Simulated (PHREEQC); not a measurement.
A solution holds 0.0018 mol HCl, 0.18 mol NH4HSO4 and 0.058 mol Fe2(SO4)3 per kg of water, at 25 °C. Closed to the air; pH follows from the charge balance.

Model: ion-association model, phreeqc.dat, run in PHREEQC.

Give the saturation index SI = log(IAP/K) of Goethite (FeOOH), Fe(OH)3(a) (Fe(OH)3), Hematite (Fe2O3), before anything precipitates. Which could form?

Goethite +1.44; Fe(OH)3(a) -4.46; Hematite +4.89. Supersaturated: Goethite, Hematite. (pH 1.35.)

A positive SI says that a solid can form, not how fast.
